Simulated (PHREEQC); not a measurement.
Predominance of Cd at 25 °C: total Cd 0.0005 mol/kgw, in an inert sodium salt; pH is set by adding NaOH or an inert acid, and the ionic strength runs from 0.013 to 0.54 mol/kgw over the map. No CO2 enters from the air. The second axis is log10 of total C(4) in mol/kgw; Cd is present as Cd, under 0.21 atm of O2. Only these solids could form: Cd(OH)2, Otavite.  Each point names the form that holds most of the Cd.

Computed with PHREEQC (ion-association model, wateq4f.dat).

### Question
At log total C(4) = -7, how does the predominant form change with pH (grid from 1 to 13, step 1)?

### Answer
Cd+2 at pH 1 to 8; Cd(OH)2 (solid) at pH 9 to 13.

### Question
At log total C(4) = -2, how does the predominant form change with pH (grid from 1 to 13, step 1)?

### Answer
Cd+2 at pH 1 to 5; Otavite (solid) at pH 6 to 11; Cd(OH)2 (solid) at pH 12 to 13.

Phases and species missing from the database can't appear, and slow reactions may keep a real system off this map.
